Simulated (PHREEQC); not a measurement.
City or well water: speciation

A made-up water analysis in mmol/kgw, 15 °C, pH 8.25, pe -0.2:

```json
[
 {"constituent": "Na", "mmol/kgw": "1.81"},
 {"constituent": "K", "mmol/kgw": "0.0734"},
 {"constituent": "Ca", "mmol/kgw": "0.181"},
 {"constituent": "Mg", "mmol/kgw": "0.394"},
 {"constituent": "Cl", "mmol/kgw": "0.832"},
 {"constituent": "S(6)", "mmol/kgw": "0.23"},
 {"constituent": "Alkalinity (meq/kgw)", "mmol/kgw": "1.74"},
 {"constituent": "Ba", "mmol/kgw": "0.0107"}
]
```

Na is adjusted to close the charge balance.
Valence states are taken as typed.

Model: ion-association model, phreeqc.dat, run in PHREEQC.

No solid was allowed to form.

**Question.** What specific conductance does the model give?

**Answer.** specific conductance 244 µS/cm.

**Question.** In which forms is S present?

**Answer.** SO4-2 94 %, MgSO4 3.8 %, CaSO4 1.6 %, NaSO4- 0.6 % of the S.

Examples of supersaturated solids here: Barite. Others may be too.
